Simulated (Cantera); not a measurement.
**Dilute partial oxidation**

An isothermal, constant-pressure homogeneous reactor starts with 0.622 % C2H6, 0.671 % O2, 98.7 % N2, equivalence ratio 3.2, at 900 K and 1600000 Pa.

Detailed kinetics in Cantera: GRI-Mech 3.0 (53 species, 325 reactions). The pressure lies above the range GRI-Mech 3.0 was tuned for (to about 10 atm). Below about 1000 K GRI-Mech 3.0 lacks low-temperature oxidation paths.

```csv
t (s),x C2H6,x O2,x H,x C2H,x CH3,x CO2
2.00e-6,0.00622,0.00671,<1e-12,<1e-12,<1e-12,<1e-12
1.50e-5,0.00622,0.00671,<1e-12,<1e-12,1.78e-12,<1e-12
0.000112,0.00622,0.00671,<1e-12,<1e-12,1.14e-11,<1e-12
0.000843,0.00622,0.00671,<1e-12,<1e-12,3.45e-11,<1e-12
0.00632,0.00622,0.00671,<1e-12,<1e-12,3.66e-11,<1e-12
0.0474,0.00622,0.00671,<1e-12,<1e-12,3.62e-11,<1e-12
0.356,0.00622,0.00671,<1e-12,<1e-12,3.36e-11,<1e-12
2.67,0.00620,0.00671,<1e-12,<1e-12,2.50e-11,8.48e-11
20.0,0.000448,1.16e-10,1.28e-11,<1e-12,9.47e-10,0.000272
```
x: mole fraction; the columns are a selection and need not sum to one.

Equilibrium at this temperature and pressure: C2H6 2.76e-8, O2 <1e-12, H 3.29e-12, C2H <1e-12, CH3 9.57e-12, CO2 0.00194 (gas phase only).
